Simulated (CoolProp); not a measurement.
The fluid at 298.15 K and 0.946 MPa (gas) is heated at constant pressure to 431 K. The same conditions are run with several fluids, on thermodynamics alone (safety and materials aside).

Computed with CoolProp (reference Helmholtz-energy equation of state of each fluid (R507A: Lemmon 2003; hydrogen chloride: Thol 2018; ethane: Bücker 2006; hydrogen sulfide: Lemmon 2006; CHF3 (R23): Penoncello 2003)). Blends and air are pseudo-pure fits.

```
fluid              heat (kJ/kg)  final density (kg/m³)
-----------------  ------------  ---------------------
R507A                       139                   27.2
hydrogen chloride           113                   9.80
ethane                      279                   8.11
hydrogen sulfide            146                   9.20
CHF3 (R23)                  115                   18.8
```
